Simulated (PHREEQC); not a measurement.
Dissolve 2.5 mmol/kgw HF, 72 mmol/kgw NaF, 0.36 mmol/kgw H4SiO4 and 130 mmol/kgw H2SO4 at 25 °C. Closed to the air; pH follows from the charge balance.

Equilibrium calculation in PHREEQC: ion-association model, wateq4f.dat.

### Question
Give the saturation index SI = log(IAP/K) of Quartz (SiO2), Mirabilite (Na2SO4:10H2O), before anything precipitates. Which could form?

### Answer
Quartz -5.91; Mirabilite -3.52. All of them are undersaturated. (pH 1.12.)

wateq4f.dat counts part of the HF as a dimer, H2F2, which phreeqc.dat doesn't know; its constant is uncertain. SiF6-2 is the database's only silicon fluoride.
